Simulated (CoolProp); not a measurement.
A simple Rankine cycle with acetone: condensing at 311.15 K, boiler at 0.606 MPa, turbine inlet 408.2 K, turbine efficiency 0.6, pump efficiency 0.6, no recuperator. Each further row changes one setting.

Computed with CoolProp (reference Helmholtz-energy equation of state, Lemmon 2006). It is a short technical equation, of lower accuracy than the large ones.

```json
[
 {"case": "as stated", "thermal efficiency (%)": "10.8", "net work (kJ/kg)": "___", "heat in (kJ/kg)": "640", "turbine exit temperature (K)": "345.0", "volume ratio over the turbine": "11.0"},
 {"case": "turbine inlet 428.2 K", "thermal efficiency (%)": "10.9", "net work (kJ/kg)": "74.2", "heat in (kJ/kg)": "___", "turbine exit temperature (K)": "367.1", "volume ratio over the turbine": "10.9"},
 {"case": "condensing temperature 303.15 K", "thermal efficiency (%)": "11.8", "net work (kJ/kg)": "___", "heat in (kJ/kg)": "657", "turbine exit temperature (K)": "338.5", "volume ratio over the turbine": "14.9"},
 {"case": "boiler pressure 0.424 MPa", "thermal efficiency (%)": "9.5", "net work (kJ/kg)": "61.9", "heat in (kJ/kg)": "650", "turbine exit temperature (K)": "___", "volume ratio over the turbine": "7.61"},
 {"case": "turbine efficiency 0.5", "thermal efficiency (%)": "___", "net work (kJ/kg)": "___", "heat in (kJ/kg)": "640", "turbine exit temperature (K)": "352.9", "volume ratio over the turbine": "11.3"}
]
```

Question: Some entries are withheld; supply them.

Answer: 
- as stated, net work (kJ/kg): 69.0
- turbine inlet 428.2 K, heat in (kJ/kg): 678
- condensing temperature 303.15 K, net work (kJ/kg): 77.2
- boiler pressure 0.424 MPa, turbine exit temperature (K): 356.8
- turbine efficiency 0.5, thermal efficiency (%): 9.0
- turbine efficiency 0.5, net work (kJ/kg): 57.3
